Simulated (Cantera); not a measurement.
Thermodynamics of thermal oxidation and active oxidation of silicon, feed Si + N₂O + N₂ + CO₂

A closed system holds: 1 mol Si, a varied amount of N₂O, 1.2 mol N₂, 1.4 mol CO₂, held at 0.100 bar.

Equilibrium computed with Cantera from the NASA thermochemical tables; the gas is ideal and each condensed phase is pure. Candidate condensed phases: C, Si, SiC, SiO₂, Si₂N₂O, Si₃N₄; 34 gas species. Mutual solubility and eutectic melting of coexisting phases are not modelled. The tables hold silica as quartz up to 1696 K and as liquid above; real silica turns to tridymite and cristobalite and melts near 1996 K. Rates play no part.

Stable condensed phases:

```
T in °C \ n(N₂O) in mol
         0.024 0.054  0.12  0.27   0.6   1.3     3
   1825      A     A     A     A     A     A     A
   1750      A     A     A     A     A     A     A
   1675      A     A     A     A     A     A     A
   1600      A     A     A     A     A     A     A
   1525      B     B     B     B     A     A     A
   1450      B     B     B     B     A     A     A
   1375      B     B     B     B     A     A     A
   1300      B     B     B     B     A     A     A
   1225      B     B     B     B     A     A     A
   1150      B     B     B     B     A     A     A
   1075      C     C     C     C     C     A     A
   1000      C     C     C     C     C     A     A
    925      C     C     C     C     C     A     A
    850      C     C     C     C     C     A     A
```

A: SiO₂; B: SiO₂ + Si₂N₂O; C: C + SiO₂.
